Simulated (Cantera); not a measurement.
Predominance diagram of Sr at 1125 K against the partial pressures of O₂ and F₂ (log10, bar). Standard-state values (1 bar) from the NASA 1993 polynomials, evaluated with Cantera. Candidates: Sr(l), SrF₂(s), SrO(s). Only these pure phases compete in this equilibrium. Not in the tables: the peroxide, oxide halides.

```
log p(F₂) \ log p(O₂)
        columns: -37, -34.7, -32.4, -30.1, -27.8, -25.4, -23.1, -20.8, -18.5, -16.2, -13.9, -11.6, -9.2, -6.9, -4.6, -2.3, 0
      1  A A A A A A A A A A A A A A A A A
   -1.5  A A A A A A A A A A A A A A A A A
   -4.1  A A A A A A A A A A A A A A A A A
   -6.6  A A A A A A A A A A A A A A A A A
   -9.2  A A A A A A A A A A A A A A A A A
  -11.7  A A A A A A A A A A A A A A A A A
  -14.2  A A A A A A A A A A A A A A A A A
  -16.8  A A A A A A A A A A A A A A A A A
  -19.3  A A A A A A A A A A A A A A A A A
  -21.8  A A A A A A A A A A A A A A A A A
  -24.4  A A A A A A A A A A A A A A A A A
  -26.9  A A A A A A A A A A A A A A A B B
  -29.5  A A A A A A A A A A A A A B B B B
    -32  A A A A A A A A A A A B B B B B B
```

A: SrF₂(s); B: SrO(s).
